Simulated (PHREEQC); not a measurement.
Part of a PHREEQC output (ion-association model, wateq4f.dat) (species under 1e-09 mol/kgw left out):

```
Initial solution 1.

-----------------------------Solution composition------------------------------

	Elements           Molality       Moles

	B                 5.600e-03   5.600e-03
	Cl                3.000e-04   3.000e-04
	Cu(2)             3.300e-03   3.300e-03
	F                 2.240e-02   2.240e-02
	K                 3.000e-04   3.000e-04
	S(6)              3.300e-03   3.300e-03

----------------------------Description of solution----------------------------

                                       pH  =   2.370      Charge balance
                                       pe  =   4.000
                        Activity of water  =   1.000
                 Ionic strength (mol/kgw)  =   1.571e-02
                       Mass of water (kg)  =   1.000e+00
                 Total alkalinity (eq/kg)  =  -2.240e-02
                       Temperature (°C)  =  20.00
                  Electrical balance (eq)  =  -3.726e-11
 Percent error, 100*(Cat-|An|)/(Cat+|An|)  =  -0.00
                               Iterations  =  12
                                  Total H  = 1.110256e+02
                                  Total O  = 5.552320e+01

----------------------------Distribution of species----------------------------

                                               Log       Log       Log    mole V
   Species          Molality    Activity  Molality  Activity     Gamma  cm³/mol

   H+              4.743e-03   4.264e-03    -2.324    -2.370    -0.046      0.00
   H2O             5.551e+01   9.996e-01     1.744    -0.000     0.000     18.05
B             5.600e-03
   BF4-            4.077e-03   3.571e-03    -2.390    -2.447    -0.057     (0)
   H3BO3           1.081e-03   1.084e-03    -2.966    -2.965     0.002     (0)
   BF3OH-          3.438e-04   3.012e-04    -3.464    -3.521    -0.057     (0)
   BF2(OH)2-       9.880e-05   8.655e-05    -4.005    -4.063    -0.057     (0)
   BF(OH)3-        3.168e-07   2.775e-07    -6.499    -6.557    -0.057     (0)
Cl            3.000e-04
   Cl-             2.989e-04   2.632e-04    -3.524    -3.580    -0.055     (0)
   CuCl+           1.098e-06   9.684e-07    -5.960    -6.014    -0.054     (0)
Cu(2)         3.300e-03
   Cu+2            2.801e-03   1.753e-03    -2.553    -2.756    -0.203     (0)
   CuSO4           4.749e-04   4.766e-04    -3.323    -3.322     0.002     (0)
   CuF+            2.337e-05   2.064e-05    -4.631    -4.685    -0.054     (0)
   CuCl+           1.098e-06   9.684e-07    -5.960    -6.014    -0.054     (0)
   CuOH+           4.659e-09   4.110e-09    -8.332    -8.386    -0.054     (0)
F             2.240e-02
   BF4-            4.077e-03   3.571e-03    -2.390    -2.447    -0.057     (0)
   HF              3.951e-03   3.965e-03    -2.403    -2.402     0.002     (0)
   F-              7.702e-04   6.779e-04    -3.113    -3.169    -0.055     (0)
   BF3OH-          3.438e-04   3.012e-04    -3.464    -3.521    -0.057     (0)
   BF2(OH)2-       9.880e-05   8.655e-05    -4.005    -4.063    -0.057     (0)
   H2F2            4.879e-05   4.897e-05    -4.312    -4.310     0.002     (0)
   CuF+            2.337e-05   2.064e-05    -4.631    -4.685    -0.054     (0)
   HF2-            1.124e-05   9.891e-06    -4.949    -5.005    -0.055     (0)
   BF(OH)3-        3.168e-07   2.775e-07    -6.499    -6.557    -0.057     (0)
K             3.000e-04
   K+              2.974e-04   2.619e-04    -3.527    -3.582    -0.055     (0)
   KSO4-           2.617e-06   2.322e-06    -5.582    -5.634    -0.052     (0)
S(6)          3.300e-03
   SO4-2           2.241e-03   1.379e-03    -2.649    -2.860    -0.211     (0)
   HSO4-           5.811e-04   5.137e-04    -3.236    -3.289    -0.054     (0)
   CuSO4           4.749e-04   4.766e-04    -3.323    -3.322     0.002     (0)
   KSO4-           2.617e-06   2.322e-06    -5.582    -5.634    -0.052     (0)

------------------------------Saturation indices-------------------------------

  Phase               SI** log IAP   log K(293 K,   1 atm)

  Antlerite        -9.94     -1.65    8.29  Cu3(OH)4SO4
  Atacamite        -9.56     -1.98    7.57  Cu2(OH)3Cl
  Brochantite     -15.00      0.34   15.34  Cu4(OH)6SO4
  Chalcanthite     -2.96     -5.62   -2.66  CuSO4:5H2O
  Cu(OH)2          -6.85      1.98    8.83  Cu(OH)2
  CuF2             -8.64     -9.09   -0.45  CuF2
  CuF2:2H2O        -4.59     -9.09   -4.50  CuF2:2H2O
  CuOCuSO4        -15.61     -3.63   11.97  CuO:CuSO4
  CuSO4            -8.85     -5.62    3.24  CuSO4
  H2(g)           -12.74    -15.87   -3.13  H2
  H2O(g)           -1.64     -0.00    1.64  H2O
  Langite         -16.95      0.34   17.29  Cu4(OH)6SO4:H2O
  Melanothallite  -13.80     -9.92    3.88  CuCl2
  O2(g)           -59.43    -62.28   -2.85  O2
  Tenorite         -5.83      1.98    7.81  CuO

**For a gas, SI = log10(fugacity). Fugacity = pressure * phi / 1 atm.
  For ideal gases, phi = 1.
```

Problem. What share of the S does its main species hold, and what mean charge does dissolved S carry?

Solution. SO4-2 holds 68 % of the S; over all its species the charge per S is -1.54.

Precipitation was switched off in this run. Real BF4- forms and hydrolyses slowly; the run takes it at equilibrium. Rows of some solids may be left out of the saturation table. The pe isn't typed and stays at its default of 4, so the indices of metals, sulfur and redox gases mean little.
